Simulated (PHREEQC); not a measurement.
## Brine (model solution)

Consider water at 20 °C with 2.3 mol/kgw MgSO4, 0.15 mol/kgw SrCl2 and 0.07 mol/kgw NaCl. Closed to the air; pH follows from the charge balance.

Computed with PHREEQC (Pitzer model, pitzer.dat).

```yaml
ionic_strength: 9.72 mol/kgw
activity_of_water: 0.921
density: 1.255 g/cm³
osmotic_coefficient: 0.879
```

| species | molality | activity | log γ |
|---|---|---|---|
| Mg+2 | 2.30 | 1.19 | -0.285 |
| SO4-2 | 2.30 | 0.0140 | -2.215 |
| Cl- | 0.370 | 0.262 | -0.150 |
| Sr+2 | 0.150 | 0.0491 | -0.485 |
| Na+ | 0.0700 | 0.0787 | 0.051 |
| MgOH+ | 1.91e-6 | 1.14e-6 | -0.225 |
| HSO4- | 1.46e-6 | 1.12e-6 | -0.117 |
| H+ | 5.48e-7 | 9.60e-7 | 0.244 |
| OH- | 9.95e-8 | 6.57e-9 | -1.180 |

This is a speciation only: nothing precipitates in the calculation. The solution is supersaturated, for example in Celestite, so a real one may precipitate; this is no full list.
